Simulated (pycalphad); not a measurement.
An equivalent pycalphad script:

```python
from pycalphad import Database, equilibrium, calculate, variables as v
import numpy as np
db = Database('COST507.tdb')
comps = ['SI', 'MN', 'VA']
phases = ['BCC_A2', 'CBCC_A12', 'CUB_A13', 'DIAMOND_A4', 'FCC_A1', 'LIQUID', 'MN11SI19', 'MN3SI', 'MN5SI3', 'MN6SI', 'MN9SI2', 'MNSI']
eq = equilibrium(db, comps, phases, {v.X('MN'): 0.409, v.T: np.arange(2350, 499, -100), v.P: 101325, v.N: 1}, output=['HM', 'SM'])
```

All values are pycalphad results on the COST 507 light-alloy database (1999) (1 atm), not direct measurements. No gas phase is included, though pure Mn would boil below 2350 K. These are 1990s assessments: newer ones move some temperatures and phases. Phase fractions are per mole of atoms. Diffusion is slow at the low end, where real alloys seldom reach equilibrium.

Results at three of the temperatures:

```
T = 1650.00 K, P = 101325 Pa, N = 1 mol of atoms
G = -110336 J/mol, H = 46774 J/mol, S = 95.22 J/(mol K)  (SER reference)
chemical potentials (J/mol): Si -79469, Mn -154938
phase             fraction      x(Si)      x(Mn)
LIQUID              1.0000     0.5910     0.4090
```

```
T = 1150.00 K, P = 101325 Pa, N = 1 mol of atoms
G = -71928 J/mol, H = -1390 J/mol, S = 61.34 J/(mol K)  (SER reference)
chemical potentials (J/mol): Si -42677, Mn -114195
phase             fraction      x(Si)      x(Mn)
MN11SI19            0.6825     0.6333     0.3667
MNSI                0.3175     0.5000     0.5000
```

```
T = 650.00 K, P = 101325 Pa, N = 1 mol of atoms
G = -44714 J/mol, H = -14484 J/mol, S = 46.51 J/(mol K)  (SER reference)
chemical potentials (J/mol): Si -20875, Mn -79161
phase             fraction      x(Si)      x(Mn)
MN11SI19            0.6825     0.6333     0.3667
MNSI                0.3175     0.5000     0.5000
```

Changes of the phase set, refined by bisection:

```tsv
T (K)	phases above	phases below
1488.0	LIQUID	LIQUID + MNSI
1423.4	LIQUID + MNSI	MN11SI19 + MNSI
```

Database names, with the compositions (at.%) that they take in these runs: MNSI: Si 50 Mn 50; MN11SI19: Si 63 Mn 37.
